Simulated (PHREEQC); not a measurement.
Part of a PHREEQC output (ion-association model, phreeqc.dat) (species under 1e-09 mol/kgw left out):

```
Initial solution 1.

-----------------------------Solution composition------------------------------

	Elements           Molality       Moles

	C(4)              2.000e-01   2.000e-01
	Cl                1.500e-03   1.500e-03
	K                 5.100e-03   5.100e-03
	Na                2.000e-01   2.000e-01
	P                 1.800e-03   1.800e-03

----------------------------Description of solution----------------------------

                                       pH  =   7.804      Charge balance
                                       pe  =   4.000
    Specific Conductance (µS/cm,  35°C)  = 17804
                        Density (g/cm³)  =   1.00616
                               Volume (L)  =   1.01092
                        Activity of water  =   0.993
                 Ionic strength (mol/kgw)  =   1.956e-01
                       Mass of water (kg)  =   1.000e+00
                 Total alkalinity (eq/kg)  =   2.018e-01
                       Total CO2 (mol/kg)  =   2.000e-01
                       Temperature (°C)  =  35.00
                  Electrical balance (eq)  =   5.239e-17
 Percent error, 100*(Cat-|An|)/(Cat+|An|)  =   0.00
                               Iterations  =   8
                                  Total H  = 1.112059e+02
                                  Total O  = 5.610924e+01

----------------------------Distribution of species----------------------------

                                               Log       Log       Log    mole V
   Species          Molality    Activity  Molality  Activity     Gamma  cm³/mol

   OH-             1.876e-06   1.322e-06    -5.727    -5.879    -0.152     -3.21
   H+              1.974e-08   1.571e-08    -7.705    -7.804    -0.099      0.00
   H2O             5.551e+01   9.933e-01     1.744    -0.003     0.000     18.12
C(4)          2.000e-01
   HCO3-           1.819e-01   1.353e-01    -0.740    -0.869    -0.128     26.09
   NaHCO3          9.618e-03   1.006e-02    -2.017    -1.997     0.020      1.80
   CO2             4.179e-03   4.371e-03    -2.379    -2.359     0.020     34.92
   NaCO3-          2.746e-03   2.042e-03    -2.561    -2.690    -0.129      1.03
   CO3-2           1.573e-03   4.819e-04    -2.803    -3.317    -0.514     -3.17
   (CO2)2          4.579e-07   4.790e-07    -6.339    -6.320     0.020     69.83
Cl            1.500e-03
   Cl-             1.500e-03   1.070e-03    -2.824    -2.971    -0.147     18.67
K             5.100e-03
   K+              5.096e-03   3.616e-03    -2.293    -2.442    -0.149      9.63
   KHPO4-          4.166e-06   3.099e-06    -5.380    -5.509    -0.128     38.14
Na            2.000e-01
   Na+             1.875e-01   1.397e-01    -0.727    -0.855    -0.128     -0.51
   NaHCO3          9.618e-03   1.006e-02    -2.017    -1.997     0.020      1.80
   NaCO3-          2.746e-03   2.042e-03    -2.561    -2.690    -0.129      1.03
   NaHPO4-         1.609e-04   1.197e-04    -3.793    -3.922    -0.128     49.27
P             1.800e-03
   HPO4-2          1.493e-03   4.396e-04    -2.826    -3.357    -0.531      8.01
   NaHPO4-         1.609e-04   1.197e-04    -3.793    -3.922    -0.128     49.27
   H2PO4-          1.416e-04   1.054e-04    -3.849    -3.977    -0.128     33.64
   KHPO4-          4.166e-06   3.099e-06    -5.380    -5.509    -0.128     38.14
   PO4-3           3.088e-07   1.531e-08    -6.510    -7.815    -1.305    -20.62

------------------------------Saturation indices-------------------------------

  Phase               SI** log IAP   log K(308 K,   1 atm)

  CO2(g)           -0.78     -2.36   -1.58  CO2
  H2(g)           -23.68    -26.80   -3.12  H2
  H2O(g)           -1.26     -0.00    1.26  H2O
  Halite           -5.40     -3.83    1.58  NaCl
  O2(g)           -32.71    -35.66   -2.96  O2
  Sylvite          -6.36     -5.41    0.95  KCl

**For a gas, SI = log10(fugacity). Fugacity = pressure * phi / 1 atm.
  For ideal gases, phi = 1.
```

### Question
What share of the Na does its main species hold, and what mean charge does dissolved Na carry?

### Answer
Na+ holds 94 % of the Na; over all its species the charge per Na is 0.92.

Precipitation was switched off in this run. Complexes and solids missing from the database can't appear. Rows of some solids may be left out of the saturation table. The pe isn't typed and stays at its default of 4, so the indices of metals, sulfur and redox gases mean little. Solids whose constants lack an enthalpy keep their 25 °C log K in the table.
